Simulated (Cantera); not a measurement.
Chemical vapour transport: Fe3O4 + Cl2

A closed system holds: 1 mol Fe3O4, a varied amount of Cl2, at 10.0 mbar.

Equilibrium computed with Cantera from the NASA thermochemical tables; the gas is ideal and each condensed phase is pure. Candidate condensed phases: Fe, FeCl2, FeCl3, FeO, Fe2O3, Fe3O4; 13 gas species. Mutual solubility and eutectic melting of coexisting phases are not modelled. Kinetics and transport are ignored.

Stable condensed phases:

```
T in K \ n(Cl2) in mol
         0.13 0.15 0.18 0.21 0.24 0.28 0.33 0.39 0.45 0.53 0.61
   1748     A    A    A    A    A    A    A    A    A    A    A
   1698     A    A    A    A    A    A    A    A    A    A    A
   1648     A    A    A    A    A    A    A    A    A    A    A
   1598     A    A    A    A    A    A    A    A    A    A    A
   1548     A    A    A    A    A    A    A    A    A    A    A
   1498     A    A    A    A    A    A    A    A    A    A    A
   1448     B    B    B    B    B    B    B    B    B    C    C
   1398     B    B    B    B    B    B    B    C    C    C    C
   1348     B    B    B    B    B    B    B    C    C    C    C
   1298     B    B    B    B    B    B    B    C    C    C    C
   1248     B    B    B    B    B    B    B    C    C    C    C
   1198     B    B    B    B    B    B    B    C    C    C    C
```

A: Fe3O4; B: Fe2O3 + Fe3O4; C: Fe2O3.
